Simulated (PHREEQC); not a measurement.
0.023 g of hydrous ferric oxide (600 m²/g; 0.2 weak and 0.005 strong sites per Fe, Dzombak-Morel constants, diffuse double layer) in 1 kg of water with 0.1 mol/kgw of an inert sodium salt and 5.9e-05 mol/kgw Na2HAsO4, 9.5e-05 mol/kgw NiCl2 and 9.4e-07 mol/kgw NaH2PO4, at 25 °C; the pH is set by adding NaOH or the inert anion's acid. O2 is buffered at 0.21 atm. The system is closed to CO2. Precipitation was switched off in this run.

Base run: PHREEQC, ion-association model, wateq4f.dat. Each further column changes one thing. The table gives As sorbed (%).

| pH | base | no electrostatic term (-no_edl) | background salt from 0.1 to 0.01 mol/kgw | oxide from 0.023 to 0.11 g/kgw | 0.00012 mol/kgw NaAsO2 added |
|---|---|---|---|---|---|
| 4 | 77.2 | 63.2 | [?] | 100.0 | 0.0 |
| 5 | 71.9 | [?] | 73.3 | 100.0 | 0.0 |
| 5.5 | 67.7 | 66.3 | [?] | 100.0 | 0.0 |
| 6 | 62.7 | 69.8 | 63.1 | 100.0 | 0.0 |
| 7 | 50.1 | 74.0 | 49.4 | 99.7 | 0.0 |
| 8 | 27.3 | 71.9 | 26.9 | 94.6 | 0.0 |
| 8.5 | 23.9 | 72.7 | 23.2 | 86.2 | 0.0 |
| 9 | 23.6 | 73.5 | 22.8 | [?] | 0.0 |
| 10 | 24.0 | 82.3 | 22.9 | 66.0 | 0.0 |

Task: Fill in the missing entries.

Result: 
- 4, background salt from 0.1 to 0.01 mol/kgw: 79.9
- 5, no electrostatic term (-no_edl): 64.3
- 5.5, background salt from 0.1 to 0.01 mol/kgw: 68.5
- 9, oxide from 0.023 to 0.11 g/kgw: 78.3

In at least one series the solution becomes supersaturated in solids that the run did not let form, among them Ni(OH)2. H3PO4, which wateq4f.dat lacks, is added to it with the constant of phreeqc.dat. The database has no phosphate complexes of Ni. The database has no arsenate complexes of Ni.
